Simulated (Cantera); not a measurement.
An isothermal, constant-pressure homogeneous reactor starts with C2H6 : O2 : N2 = 0.015 : 0.0033 : 1 (molar parts), at 948 K and 4.93 atm.

Cantera simulation using GRI-Mech 3.0 (53 species, 325 reactions); the numbers are that mechanism's predictions, not measurements. GRI-Mech 3.0 stops at C3 and has no aromatics, soot or wall deposition, so with more carbon than oxygen in the feed, carbon stays in small species such as C2H2 where larger ones or solid carbon would form. Below about 1000 K GRI-Mech 3.0 lacks low-temperature oxidation paths.

**Question.** Predict: x(C2H6) at 20.0 s; x(H2) at 20.0 s; x(CH4) at 20.0 s; x(CH2CO) at 20.0 s.

**Answer.** 
- x(C2H6) at 20.0 s: 0.00412 (gas-phase equilibrium 2.83e-5)
- x(H2) at 20.0 s: 0.00595 (gas-phase equilibrium 0.00156)
- x(CH4) at 20.0 s: 0.000432 (gas-phase equilibrium 0.0201)
- x(CH2CO) at 20.0 s: 2.96e-5 (gas-phase equilibrium 1.49e-9)
